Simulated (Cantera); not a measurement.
# Thermodynamics of sublimation and decomposition of ceramics, feed TiC + N2

A closed system holds: 1 mol TiC, 0.045 mol N2, equilibrated at 2302 °C and 1.00 Torr.

Equilibrium computed with Cantera from the NASA thermochemical tables; the gas is ideal and each condensed phase is pure. Candidate condensed phases: C, Ti, TiC, TiN; 13 gas species. TiC: taken at fixed stoichiometry. Equilibrium is a limit: real reactors are often held back by kinetics, nucleation or transport.

- x(N2) = 0.991
- x(Ti) = 0.00478
- x(CN) = 0.00337
- x(C3) = 0.000326
- x(C) = 0.000223
- x(C2N2) = 5.12e-5
- x(C2) = 4.65e-5
- x(N) = 1.56e-5
- x(CNC) = 1.05e-6
- n(TiC(s)) = 1.000 mol
- gas amount = 0.04532 mol
- log10 activity of C(graphite) (absent) = -0.18
- log10 activity of Ti(l) (absent) = -2.71
